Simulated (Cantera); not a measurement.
A Cantera script and what it prints.

```python
import numpy as np
import cantera as ct

gas_names = """
    H H2 N NH NH2 NH3 N2 N2H2 N2H4 Ti
""".split()
cond_names = """
    Ti(a) Ti(b) Ti(L) TiN(s) TiN(L)
""".split()


# ... load() reads the species with a 1 bar reference pressure and builds the phases ...
atoms = {
    'TiN': {'Ti': 1, 'N': 1},
    'H2': {'H': 2},
}
top_T = {}  # K; cautious upper limits of use, not melting points


# ... equilibrate(T, P, feed) seeds the gas with the atoms and calls Mixture.equilibrate('TP', solver="vcs", rtol=1e-11, max_steps=5000) ...
results = []
feed = {'TiN': 1, 'H2': 2.4}  # mol
T = 1975  # K
for P in [1, 5.6, 32, 180, 1000, 5600, 32000, 180000, 1000000]:
    mix = equilibrate(T, P, feed)
    results.append((T, P, feed, dict(zip(mix.species_names, mix.species_moles))))
    x = sorted(zip(gas.X, gas.species_names), reverse=True)
    print(f"T = {T:g} K  P = {P:g} Pa  gas = {mix.phase_moles(0):.4g} mol")
    print("   x: " + "  ".join(f"{s} {v:.3e}" for v, s in x if v > 1e-06))
    print("   condensed (mol): " + ("  ".join(f"{mix.phase(i).name} {mix.phase_moles(i):.4g}"
          for i in range(1, mix.n_phases) if mix.phase_moles(i) > 1e-12) or "none"))
```

It prints:

```
T = 1975 K  P = 1 Pa  gas = 3.464 mol
   x: H2 5.347e-01  H 3.164e-01  Ti 9.927e-02  N2 4.963e-02
   condensed (mol): TiN(s) 0.6562
T = 1975 K  P = 5.6 Pa  gas = 2.693 mol
   x: H2 8.090e-01  H 1.645e-01  Ti 1.773e-02  N2 8.863e-03
   condensed (mol): TiN(s) 0.9523
T = 1975 K  P = 32 Pa  gas = 2.504 mol
   x: H2 9.219e-01  H 7.344e-02  Ti 3.102e-03  N2 1.551e-03
   condensed (mol): TiN(s) 0.9922
T = 1975 K  P = 180 Pa  gas = 2.441 mol
   x: H2 9.675e-01  H 3.172e-02  Ti 5.515e-04  N2 2.757e-04
   condensed (mol): TiN(s) 0.9987
T = 1975 K  P = 1000 Pa  gas = 2.417 mol
   x: H2 9.863e-01  H 1.359e-02  Ti 9.927e-05  N2 4.963e-05
   condensed (mol): TiN(s) 0.9998
T = 1975 K  P = 5600 Pa  gas = 2.407 mol
   x: H2 9.942e-01  H 5.765e-03  Ti 1.773e-05  N2 8.862e-06
   condensed (mol): TiN(s) 1
T = 1975 K  P = 32000 Pa  gas = 2.403 mol
   x: H2 9.976e-01  H 2.416e-03  Ti 3.105e-06  N2 1.548e-06
   condensed (mol): TiN(s) 1
T = 1975 K  P = 180000 Pa  gas = 2.401 mol
   x: H2 9.990e-01  H 1.019e-03
   condensed (mol): TiN(s) 1
T = 1975 K  P = 1e+06 Pa  gas = 2.401 mol
   x: H2 9.996e-01  H 4.326e-04
   condensed (mol): TiN(s) 1
```

Equilibrium computed with Cantera from the NASA thermochemical tables; the gas is ideal and each condensed phase is pure. TiN: taken at fixed stoichiometry.
